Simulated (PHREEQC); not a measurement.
PHREEQC input (ion-association model, phreeqc.dat):

```
SOLUTION 1
  temp 20
  pressure 100
  units mol/kgw
  pH 7 charge
  F 0.296
  N(-3) 0.028
  P 0.064
END
```

Output:

```
Initial solution 1.

-----------------------------Solution composition------------------------------

	Elements           Molality       Moles

	F                 2.960e-01   2.960e-01
	N(-3)             2.800e-02   2.800e-02
	P                 6.400e-02   6.400e-02

----------------------------Description of solution----------------------------

                                       pH  =   1.754      Charge balance
                                       pe  =   4.000
    Specific Conductance (µS/cm,  20°C)  = 8357
                        Density (g/cm³)  =   1.00868
                               Volume (L)  =   1.00395
                        Activity of water  =   0.993
                 Ionic strength (mol/kgw)  =   4.857e-02
                       Mass of water (kg)  =   1.000e+00
                 Total alkalinity (eq/kg)  =  -3.320e-01
                       Temperature (°C)  =  20.00
                           Pressure (atm)  = 100.00
                  Electrical balance (eq)  =   2.215e-13
 Percent error, 100*(Cat-|An|)/(Cat+|An|)  =   0.00
                               Iterations  =   9
                                  Total H  = 1.115844e+02
                                  Total O  = 5.576222e+01

----------------------------Distribution of species----------------------------

                                               Log       Log       Log    mole V
   Species          Molality    Activity  Molality  Activity     Gamma  cm³/mol

   H+              2.057e-02   1.762e-02    -1.687    -1.754    -0.067      0.00
   OH-             5.171e-13   4.217e-13   -12.286   -12.375    -0.089     -3.61
   H2O             5.551e+01   9.933e-01     1.744    -0.003     0.000     17.97
F             2.960e-01
   HF              2.569e-01   2.598e-01    -0.590    -0.585     0.005     12.47
   F-              1.392e-02   1.135e-02    -1.856    -1.945    -0.089     -0.94
   HF2-            1.260e-02   1.039e-02    -1.900    -1.983    -0.084     22.02
H(0)          4.066e-15
   H2              2.033e-15   2.056e-15   -14.692   -14.687     0.005     28.56
N(-3)         2.800e-02
   NH4+            2.800e-02   2.255e-02    -1.553    -1.647    -0.094     18.12
   NH3             4.907e-10   4.962e-10    -9.309    -9.304     0.005     24.37
O(0)          0.000e+00
   O2              0.000e+00   0.000e+00   -64.749   -64.744     0.005     29.86
P             6.400e-02
   H3PO4           4.195e-02   4.242e-02    -1.377    -1.372     0.005     46.68
   H2PO4-          2.205e-02   1.835e-02    -1.657    -1.736    -0.080     33.41
   HPO4-2          1.478e-07   6.979e-08    -6.830    -7.156    -0.326      7.90
   PO4-3           1.078e-17   1.811e-18   -16.967   -17.742    -0.775    -20.29

------------------------------Saturation indices-------------------------------

  Phase               SI** log IAP   log K(293 K, 100 atm)

  H2(g)           -11.55    -14.69   -3.14  H2
  H2O(g)           -1.60     -0.00    1.60  H2O
  NH3(g)          -11.16     -9.30    1.86  NH3
  O2(g)           -61.84    -64.74   -2.91  O2

**For a gas, SI = log10(fugacity). Fugacity = pressure * phi / 1 atm.
  For ideal gases, phi = 1.
```

This is a speciation only: nothing precipitates in the calculation. Species that the database lacks are ignored. Under pressure, the constants of complexes without a molar volume in the database are unreliable. Rows of some solids may be left out of the saturation table. The pe isn't typed and stays at its default of 4, so the indices of metals, sulfur and redox gases mean little. The printed conductance leaves out ions that have no diffusion coefficient in the database. Solids without a molar volume get a wrong pressure term in the table.
